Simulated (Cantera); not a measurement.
An adiabatic, constant-volume homogeneous reactor starts with 2.99 % C2H4, 20.4 % O2, 76.6 % N2, at 1250 K and 0.987 atm.

Detailed kinetics in Cantera: GRI-Mech 3.0 (53 species, 325 reactions). GRI-Mech 3.0 was tuned for natural gas; its chemistry of ethylene as a main component is partial and can be far from experiment.

x: mole fraction; the columns are a selection and need not sum to one.

```
t (s)     T (K)  P (bar)   x C2H4   x O2     x C2H      x OH    x NO2
--------  -----  -------  -------  -----  --------  --------  -------
6.00e-6    1250     1.00   0.0299  0.204    <1e-12  2.10e-12   <1e-12
1.91e-5    1250     1.00   0.0299  0.204    <1e-12  1.64e-11   <1e-12
6.07e-5    1250     1.00   0.0299  0.204    <1e-12   1.32e-9   <1e-12
0.000193   1980     1.64  7.31e-9  0.127  1.17e-10   0.00823        ?
0.000614   2469     1.99   <1e-12  0.112    <1e-12   0.00725        ?
0.00195    2470     1.99   <1e-12  0.112    <1e-12   0.00705        ?
0.00621    2462     1.98   <1e-12  0.110    <1e-12   0.00686        ?
0.0198     2450     1.97   <1e-12  0.107    <1e-12   0.00656        ?
0.0629     2444     1.97   <1e-12  0.106    <1e-12   0.00643  1.35e-5
0.200      2444     1.97   <1e-12  0.106    <1e-12   0.00643  1.36e-5
```

Task: Fill in the missing entries.

Result: 
- 0.000193, x NO2: 1.15e-9
- 0.000614, x NO2: 4.97e-7
- 0.00195, x NO2: 1.85e-6
- 0.00621, x NO2: 5.37e-6
- 0.0198, x NO2: 1.10e-5
